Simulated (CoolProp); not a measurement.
The fluid at 398.56 K and 0.0397 MPa is compressed adiabatically to 0.0699 MPa with isentropic efficiency 0.6. The same conditions are run with several fluids, on thermodynamics alone (safety and materials aside).

Computed with CoolProp (reference Helmholtz-energy equation of state of each fluid (n-nonane: Lemmon 2006; sulfur dioxide: Gao 2016; R1336mzz(Z): McLinden 2020; acetone: Lemmon 2006)).

| fluid | work (kJ/kg) | final temperature (K) | final density (kg/m³) |
|---|---|---|---|
| n-nonane | 23.6 | 410.6 | [?] |
| sulfur dioxide | [?] | [?] | 1.14 |
| R1336mzz(Z) | 19.1 | 417.6 | [?] |
| acetone | [?] | 432.4 | 1.14 |

Question: Complete the blanks.

Answer: 
- n-nonane, final density (kg/m³): 2.75
- sulfur dioxide, work (kJ/kg): 51.4
- sulfur dioxide, final temperature (K): 472.4
- R1336mzz(Z), final density (kg/m³): 3.34
- acetone, work (kJ/kg): 54.6
